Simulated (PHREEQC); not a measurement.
Part of a PHREEQC output (ion-association model, phreeqc.dat) (species under 1e-09 mol/kgw left out):

```
Initial solution 1.

-----------------------------Solution composition------------------------------

	Elements           Molality       Moles

	C(4)              6.100e-03   6.100e-03
	Cl                3.450e-02   3.450e-02
	K                 4.060e-02   4.060e-02
	Na                1.300e-02   1.300e-02

----------------------------Description of solution----------------------------

                                       pH  =  11.914      Charge balance
                                       pe  =   4.000
    Specific Conductance (µS/cm,  20°C)  = 6392
                        Density (g/cm³)  =   1.00087
                               Volume (L)  =   1.00272
                        Activity of water  =   0.998
                 Ionic strength (mol/kgw)  =   5.870e-02
                       Mass of water (kg)  =   1.000e+00
                 Total alkalinity (eq/kg)  =   1.910e-02
                       Total CO2 (mol/kg)  =   6.100e-03
                       Temperature (°C)  =  20.00
                  Electrical balance (eq)  =  -4.472e-11
 Percent error, 100*(Cat-|An|)/(Cat+|An|)  =  -0.00
                               Iterations  =   8
                                  Total H  = 1.110195e+02
                                  Total O  = 5.553151e+01

----------------------------Distribution of species----------------------------

                                               Log       Log       Log    mole V
   Species          Molality    Activity  Molality  Activity     Gamma  cm³/mol

   OH-             6.989e-03   5.605e-03    -2.156    -2.251    -0.096     -4.08
   H2O             5.551e+01   9.983e-01     1.744    -0.001     0.000     18.05
C(4)          6.100e-03
   CO3-2           5.553e-03   2.520e-03    -2.255    -2.599    -0.343     -4.94
   NaCO3-          4.576e-04   3.722e-04    -3.340    -3.429    -0.090     -1.09
   HCO3-           8.891e-05   7.297e-05    -4.051    -4.137    -0.086     24.61
   NaHCO3          4.270e-07   4.328e-07    -6.370    -6.364     0.006      1.80
Cl            3.450e-02
   Cl-             3.450e-02   2.778e-02    -1.462    -1.556    -0.094     18.10
K             4.060e-02
   K+              4.060e-02   3.262e-02    -1.391    -1.486    -0.095      9.01
Na            1.300e-02
   Na+             1.254e-02   1.025e-02    -1.902    -1.989    -0.088     -1.46
   NaCO3-          4.576e-04   3.722e-04    -3.340    -3.429    -0.090     -1.09
   NaHCO3          4.270e-07   4.328e-07    -6.370    -6.364     0.006      1.80

------------------------------Saturation indices-------------------------------

  Phase               SI** log IAP   log K(293 K,   1 atm)

  CO2(g)           -8.26     -9.67   -1.41  CO2
  H2(g)           -31.87    -34.96   -3.09  H2
  H2O(g)           -1.63     -0.00    1.63  H2O
  Halite           -5.11     -3.55    1.57  NaCl
  O2(g)           -21.26    -24.11   -2.85  O2
  Sylvite          -3.92     -3.04    0.87  KCl

**For a gas, SI = log10(fugacity). Fugacity = pressure * phi / 1 atm.
  For ideal gases, phi = 1.
```

**Question.** What share of the C does its main species hold, and what mean charge does dissolved C carry?

**Answer.** CO3-2 holds 91 % of the C; over all its species the charge per C is -1.91.

Precipitation was switched off in this run. Complexes and solids missing from the database can't appear. Rows of some solids may be left out of the saturation table. The pe isn't typed and stays at its default of 4, so the indices of metals, sulfur and redox gases mean little.
